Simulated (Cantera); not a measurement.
**Stirred combustor or abatement burner**

A perfectly stirred reactor is fed with CH4 : O2 : N2 : CO2 = 1 : 1.67 : 6.27 : 0.81 (molar parts), equivalence ratio 1.2, at 5.72 atm; it is adiabatic with a 425 K inlet, and is followed from long to short residence time, starting on the burning branch (τ in s: 0.45, 0.15, 0.048, 0.016, 0.0051, 0.0017, 0.00054, 0.00018, 5.7e-05, 1.9e-05, 6.1e-06).

Model: GRI-Mech 3.0 (53 species, 325 reactions), integrated in Cantera.

```tsv
τ (s)	T (K)	x CH4	x O2	x CO2	x CH3	x H2O2	x OH	x CH2O
0.45	2039	1.80e-5	3.51e-5	0.129	2.93e-6	3.82e-9	0.000189	4.21e-7
0.15	2038	3.53e-5	7.90e-5	0.129	6.80e-6	6.58e-9	0.000235	1.00e-6
0.048	2036	6.33e-5	0.000180	0.129	1.49e-5	1.33e-8	0.000314	2.30e-6
0.016	2032	0.000102	0.000384	0.129	2.95e-5	2.84e-8	0.000435	4.80e-6
0.0051	2024	0.000167	0.000832	0.128	5.71e-5	6.37e-8	0.000621	9.94e-6
0.0017	2010	0.000291	0.00177	0.127	0.000109	1.34e-7	0.000836	2.03e-5
0.00054	1978	0.000695	0.00436	0.124	0.000248	3.00e-7	0.000933	4.95e-5
0.00018	425	0.103	0.171	0.0831	<1e-12	<1e-12	<1e-12	<1e-12
5.7e-5	425	0.103	0.171	0.0831	<1e-12	<1e-12	<1e-12	<1e-12
1.9e-5	425	0.103	0.171	0.0831	<1e-12	<1e-12	<1e-12	<1e-12
6.1e-6	425	0.103	0.171	0.0831	<1e-12	<1e-12	<1e-12	<1e-12
```
x: mole fraction; the columns are a selection and need not sum to one.
